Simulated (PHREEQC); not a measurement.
PHREEQC input (ion-association model, phreeqc.dat):

```
SOLUTION 1
  temp 25
  units mol/kgw
  pH 7 charge
  N(-3) 0.51
  B 0.0049
END
```

Output (species under 1e-08 mol/kgw left out):

```
Initial solution 1.

-----------------------------Solution composition------------------------------

	Elements           Molality       Moles

	B                 4.900e-03   4.900e-03
	N(-3)             5.100e-01   5.100e-01

----------------------------Description of solution----------------------------

                                       pH  =  11.174      Charge balance
                                       pe  =   4.000
    Specific Conductance (µS/cm,  25°C)  = 759
                        Density (g/cm³)  =   0.99374
                               Volume (L)  =   1.01537
                        Activity of water  =   0.991
                 Ionic strength (mol/kgw)  =   6.480e-03
                       Mass of water (kg)  =   1.000e+00
                 Total alkalinity (eq/kg)  =   5.100e-01
                       Temperature (°C)  =  25.00
                  Electrical balance (eq)  =  -6.768e-14
 Percent error, 100*(Cat-|An|)/(Cat+|An|)  =  -0.00
                               Iterations  =   9
                                  Total H  = 1.125604e+02
                                  Total O  = 5.552255e+01

----------------------------Distribution of species----------------------------

                                               Log       Log       Log    mole V
   Species          Molality    Activity  Molality  Activity     Gamma  cm³/mol

   OH-             1.632e-03   1.497e-03    -2.787    -2.825    -0.038     -4.06
   H2O             5.551e+01   9.912e-01     1.744    -0.004     0.000     18.07
B             4.900e-03
   H2BO3-          4.848e-03   4.452e-03    -2.314    -2.351    -0.037     (0)
   H3BO3           5.178e-05   5.185e-05    -4.286    -4.285     0.001     39.23
N(-3)         5.100e-01
   NH3             5.035e-01   5.043e-01    -0.298    -0.297     0.001     24.42
   NH4+            6.480e-03   5.931e-03    -2.188    -2.227    -0.039     18.01

------------------------------Saturation indices-------------------------------

  Phase               SI** log IAP   log K(298 K,   1 atm)

  H2(g)           -30.40    -33.50   -3.10  H2
  H2O(g)           -1.51     -0.00    1.50  H2O
  NH3(g)           -2.09     -0.30    1.80  NH3
  O2(g)           -22.50    -25.39   -2.89  O2

**For a gas, SI = log10(fugacity). Fugacity = pressure * phi / 1 atm.
  For ideal gases, phi = 1.
```

No solid was allowed to form. Rows of some solids may be left out of the saturation table. The pe isn't typed and stays at its default of 4, so the indices of metals, sulfur and redox gases mean little. The printed conductance leaves out ions that have no diffusion coefficient in the database.
